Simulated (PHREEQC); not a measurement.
PHREEQC input (ion-association model, wateq4f.dat):

```
SOLUTION 1
  temp 25
  units mol/kgw
  pH 7 charge
  N(5) 0.26
  Mn(2) 0.13
END
```

Output (species under 1e-10 mol/kgw left out):

```
Initial solution 1.

-----------------------------Solution composition------------------------------

	Elements           Molality       Moles

	Mn(2)             1.300e-01   1.300e-01
	N(5)              2.600e-01   2.600e-01

----------------------------Description of solution----------------------------

                                       pH  =   6.004      Charge balance
                                       pe  =   4.000
                        Activity of water  =   0.993
                 Ionic strength (mol/kgw)  =   3.802e-01
                       Mass of water (kg)  =   1.000e+00
                 Total alkalinity (eq/kg)  =   8.611e-12
                       Temperature (°C)  =  25.00
                  Electrical balance (eq)  =   5.949e-10
 Percent error, 100*(Cat-|An|)/(Cat+|An|)  =   0.00
                               Iterations  =   4
                                  Total H  = 1.110124e+02
                                  Total O  = 5.628622e+01

----------------------------Distribution of species----------------------------

                                               Log       Log       Log    mole V
   Species          Molality    Activity  Molality  Activity     Gamma  cm³/mol

   H+              1.281e-06   9.912e-07    -5.892    -6.004    -0.111      0.00
   OH-             1.533e-08   1.003e-08    -7.814    -7.999    -0.184     (0)
   H2O             5.551e+01   9.935e-01     1.744    -0.003     0.000     18.07
Mn(2)         1.300e-01
   Mn+2            1.267e-01   3.428e-02    -0.897    -1.465    -0.568     (0)
   Mn(NO3)2        3.263e-03   3.562e-03    -2.486    -2.448     0.038     (0)
   MnOH+           1.266e-06   8.832e-07    -5.898    -6.054    -0.156     (0)
N(5)          2.600e-01
   NO3-            2.535e-01   1.616e-01    -0.596    -0.792    -0.196     (0)
   Mn(NO3)2        3.263e-03   3.562e-03    -2.486    -2.448     0.038     (0)

------------------------------Saturation indices-------------------------------

  Phase               SI** log IAP   log K(298 K,   1 atm)

  Birnessite      -13.06     30.54   43.60  MnO2
  H2(g)           -20.01    -23.16   -3.15  H2
  H2O(g)           -1.51     -0.00    1.51  H2O
  Hausmannite      -9.41     51.62   61.03  Mn3O4
  Manganite        -4.80     20.54   25.34  MnOOH
  Nsutite         -12.02     30.54   42.56  MnO2
  O2(g)           -43.18    -46.07   -2.89  O2
  Pyrochroite      -4.66     10.54   15.20  Mn(OH)2
  Pyrolusite      -10.84     30.54   41.38  MnO2

**For a gas, SI = log10(fugacity). Fugacity = pressure * phi / 1 atm.
  For ideal gases, phi = 1.
```

No solid was allowed to form. Rows of some solids may be left out of the saturation table. The pe isn't typed and stays at its default of 4, so the indices of metals, sulfur and redox gases mean little.
